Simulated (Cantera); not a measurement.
Feed: 1 mol CHF3, 0.41 mol H2, held at 2973 K and 0.0150 Torr.

Method: chemical equilibrium by Gibbs-energy minimisation in Cantera with the NASA 1993 tables (ideal gas, pure condensed phases). Candidate condensed phases: C, C6H6, C7H8, C8H18; 95 gas species. Rates play no part.

Base state: F 0.510, H 0.302, C 0.147, HF 0.0248, C2 0.00668, C3 0.00497, CF 0.00420, H2 8.65e-5 (mole fractions); condensed: gas only.

Problem. What changes in the equilibrium state with this change: temperature from 2973 K to 2725 K?

Solution. 
```json
[
 {"species": "F", "before": "0.510", "after": "0.480"},
 {"species": "H", "before": "0.302", "after": "0.235"},
 {"species": "HF", "before": "0.0248", "after": "0.162"},
 {"species": "C", "before": "0.147", "after": "0.0583"},
 {"species": "C3", "before": "0.00497", "after": "0.0424"},
 {"species": "CF", "before": "0.00420", "after": "0.0121"},
 {"species": "C5", "before": "4.75e-7", "after": "5.24e-5"},
 {"species": "C4", "before": "1.17e-6", "after": "2.49e-5"},
 {"species": "CF2", "before": "2.71e-6", "after": "5.07e-5"},
 {"species": "C2H", "before": "1.63e-5", "after": "0.000113"},
 {"species": "H2", "before": "8.65e-5", "after": "0.000283"}
]
```

Problem. What changes in the equilibrium state with this change: temperature from 2973 K to 2400 K?

Solution. 
```tsv
species	before	after
HF	0.0248	0.557
F	0.510	0.397
H	0.302	0.0283
C	0.147	0.00199
CF2	2.71e-6	0.000743
C2	0.00668	0.000443
CF	0.00420	0.00940
C(graphite), mol	0	0.914
```

Problem. What changes in the equilibrium state with this change: H2 from 0.41 to 8.2 mol?

Solution. 
```json
[
 {"species": "H", "before": "0.302", "after": "0.810"},
 {"species": "F", "before": "0.510", "after": "0.126"},
 {"species": "C", "before": "0.147", "after": "0.0455"},
 {"species": "HF", "before": "0.0248", "after": "0.0164"},
 {"species": "C3", "before": "0.00497", "after": "0.000147"},
 {"species": "CF", "before": "0.00420", "after": "0.000321"}
]
```
